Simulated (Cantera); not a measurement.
**Premixed flame**

A freely propagating, adiabatic, planar premixed flame of 9.15 % C2H4, 21.1 % O2, 69.7 % N2, equivalence ratio 1.3, unburnt at 623 K and 1.20 bar; mixture-averaged transport, grid criteria slope 0.08 and curve 0.16, no radiation.

Model: GRI-Mech 3.0 (53 species, 325 reactions), integrated in Cantera. GRI-Mech 3.0 was tuned for natural gas; its chemistry of ethylene as a main component is partial and can be far from experiment. Burning velocities carry a grid error of a few per cent, more on coarse grids.

| z (mm) | T (K) | u (m/s) | x C2H4 | x O2 | x C2H | x H2O2 | x CH2CO | x CH3 |
|---|---|---|---|---|---|---|---|---|
| -0.508 | 623 | 3.29 | 0.0915 | 0.211 | <1e-8 | <1e-8 | <1e-8 | <1e-8 |
| -0.338 | 623 | 3.30 | 0.0914 | 0.211 | <1e-8 | 9.04e-8 | 2.00e-8 | 6.43e-8 |
| -0.254 | 624 | 3.31 | 0.0912 | 0.211 | <1e-8 | 8.32e-7 | 3.07e-7 | 4.76e-7 |
| -0.169 | 633 | 3.37 | 0.0905 | 0.209 | <1e-8 | 7.18e-6 | 5.04e-6 | 3.51e-6 |
| -0.0846 | 862 | 4.69 | 0.0797 | 0.187 | <1e-8 | 9.61e-5 | 0.000535 | 0.000290 |
| -0.0423 | 1298 | 7.25 | 0.0531 | 0.144 | 2.62e-7 | 0.000115 | 0.00333 | 0.00129 |
| 0 | 1757 | 10.1 | 0.0195 | 0.0913 | 1.10e-5 | 8.61e-6 | 0.00475 | 0.00206 |
| 0.0423 | 2073 | 12.1 | 0.00314 | 0.0519 | 3.83e-5 | 1.30e-6 | 0.00205 | 0.00136 |
| 0.0846 | 2224 | 13.0 | 0.000228 | 0.0295 | 2.24e-5 | 3.50e-7 | 0.000435 | 0.000434 |
| 0.169 | 2291 | 13.4 | 3.24e-7 | 0.0139 | 4.97e-7 | 1.40e-7 | 6.74e-6 | 1.04e-5 |
| 0.338 | 2324 | 13.5 | <1e-8 | 0.00908 | <1e-8 | 1.18e-7 | <1e-8 | <1e-8 |
| 0.677 | 2362 | 13.7 | <1e-8 | 0.00767 | <1e-8 | 1.05e-7 | <1e-8 | <1e-8 |
| 1.35 | 2415 | 13.9 | <1e-8 | 0.00645 | <1e-8 | 9.32e-8 | <1e-8 | <1e-8 |
x: mole fraction of selected species; z is measured from the peak of heat release.

```json
{
 "laminar_burning_velocity": "329 cm/s",
 "thermal_thickness": "0.169 mm",
 "peak x(C2H)": "3.91e-5",
 "peak x(H2O2)": "0.000132",
 "peak x(CH2CO)": "0.00498",
 "peak x(CH3)": "0.00206"
}
```
